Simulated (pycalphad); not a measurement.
Solubility of Si in bcc V

CALPHAD calculation (pycalphad, COST 507 light-alloy database (1999)), 1 atm. The data set is of 1999 and partly superseded. Kinetics are ignored, which matters at the lower temperatures.

Each column gives the Si content (wt.%) of the matrix in two-phase equilibrium with that one phase alone, all others suspended, so the columns of phases that are not stable there are metastable solubilities; "dissolved" means that the alloy named is a single phase.

| T (K) | against SIV3 | against SI3V5 | stable phases of V-6.992Si (wt.%) |
|---|---|---|---|
| 500 | 0.00046 | 1.5 | bcc + SIV3 |
| 710 | 0.020 | 2.4 | bcc + SIV3 |
| 910 | 0.14 | 3.3 | bcc + SIV3 |
| 1120 | 0.46 | 4.3 | bcc + SIV3 |
| 1320 | 0.98 | 5.4 | bcc + SIV3 |
| 1530 | 1.7 | 6.6 | bcc + SIV3 |
| 1730 | 2.8 | dissolved | bcc + SIV3 |
| 1940 | 4.3 | dissolved | bcc + SIV3 |

Problem. Fit ln x(Si) against 1/T for the solubility against SIV3 (mole fractions, points under 5 at.%).

Solution. The slope gives Q ≈ 51 kJ per mole of dissolved Si, with a prefactor of about 1.8; the line misses the points by up to 11 %.

Database names, with the compositions (at.%) that they take in these runs: SIV3: V 75-80 Si 20-25; SI3V5: V 62 Si 38.
